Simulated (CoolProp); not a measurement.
A single-stage vapour-compression cycle with the fluid: evaporating at 285.15 K (dew point), condensing at 325.15 K (bubble point), superheat 0 K, subcooling 2 K, compressor efficiency 0.9, no pressure losses. The same conditions are run with several fluids, on thermodynamics alone (safety and materials aside).

The numbers come from the reference Helmholtz-energy equation of state of each fluid (R125: Lemmon 2005; n-butane: Bücker 2006; trans-2-butene: Lemmon 2005; dimethyl ether: Wu 2011; isopentane: Lemmon 2006; R1233zd(E): Akasaka 2022) in CoolProp.

```
fluid           cooling COP  pressure ratio  discharge temperature (K)  refrigerating effect (kJ/kg)  volumetric capacity (kJ/m³)
--------------  -----------  --------------  -------------------------  ----------------------------  ---------------------------
R125                   4.04            2.76                      330.3                          68.0                         4160
n-butane               5.40            3.28                      325.1                           280                         1160
trans-2-butene         5.51            3.34                      327.4                           305                         1160
dimethyl ether         5.44            3.02                      337.2                           325                         2760
isopentane             5.47            3.85                      325.1                           267                          474
R1233zd(E)             5.53            3.90                      325.3                           152                          691
```

The compression ends wet for: n-butane; isopentane.
